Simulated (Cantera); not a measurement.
A Cantera script and what it prints.

```python
import numpy as np
import cantera as ct

gas_names = """
    O2 N2
""".split()
cond_names = """
    AL(L) ALN(s) AL2O3(a)
""".split()


# ... load() reads the species with a 1 bar reference pressure and builds the phases ...
species = {s.name: s for s in load("nasa_gas.yaml", gas_names) + load("nasa_condensed.yaml", cond_names)}
T = 1600
g = {n: (s.thermo.h(T) - T * s.thermo.s(T)) / (ct.gas_constant * T * np.log(10)) for n, s in species.items()}
valid = cond_names  # the entries whose range holds T


def stable(la, lb):
    # potentials (over RT ln 10) of the two non-metals from log10 p(O2) and log10 p(N2) in bar
    mu = {}
    mu["O"] = (g["O2"] + la) / 2
    mu["N"] = (g["N2"] + lb) / 2
    cost = {}
    for n in valid:
        c = species[n].composition
        cost[n] = (g[n] - sum(c.get(e, 0) * m for e, m in mu.items())) / c["Al"]
    return min(cost, key=cost.get)


results = []
for lb in [0, -1.2, -2.4, -3.6, -4.8, -6, -7.2, -8.4, -9.6, -10.8, -12]:
    row = [stable(la, lb) for la in [-20, -19.1, -18.2, -17.3, -16.4, -15.5, -14.5, -13.6, -12.7, -11.8, -10.9, -10, -9.1, -8.2, -7.3, -6.4, -5.5, -4.5, -3.6, -2.7, -1.8, -0.9, 0]]
    results.append(row)
    print(f"{lb:6.1f}  " + " ".join(f"{valid.index(n):x}" for n in row))
print("key: " + ", ".join(f"{i:x} {n}" for i, n in enumerate(valid)))
```

Output:

```
   0.0  1 2 2 2 2 2 2 2 2 2 2 2 2 2 2 2 2 2 2 2 2 2 2
  -1.2  1 2 2 2 2 2 2 2 2 2 2 2 2 2 2 2 2 2 2 2 2 2 2
  -2.4  2 2 2 2 2 2 2 2 2 2 2 2 2 2 2 2 2 2 2 2 2 2 2
  -3.6  2 2 2 2 2 2 2 2 2 2 2 2 2 2 2 2 2 2 2 2 2 2 2
  -4.8  2 2 2 2 2 2 2 2 2 2 2 2 2 2 2 2 2 2 2 2 2 2 2
  -6.0  2 2 2 2 2 2 2 2 2 2 2 2 2 2 2 2 2 2 2 2 2 2 2
  -7.2  2 2 2 2 2 2 2 2 2 2 2 2 2 2 2 2 2 2 2 2 2 2 2
  -8.4  2 2 2 2 2 2 2 2 2 2 2 2 2 2 2 2 2 2 2 2 2 2 2
  -9.6  2 2 2 2 2 2 2 2 2 2 2 2 2 2 2 2 2 2 2 2 2 2 2
 -10.8  2 2 2 2 2 2 2 2 2 2 2 2 2 2 2 2 2 2 2 2 2 2 2
 -12.0  2 2 2 2 2 2 2 2 2 2 2 2 2 2 2 2 2 2 2 2 2 2 2
key: 0 AL(L), 1 ALN(s), 2 AL2O3(a)
```

Source: NASA polynomial tables (part measured, part estimated), evaluated in Cantera.
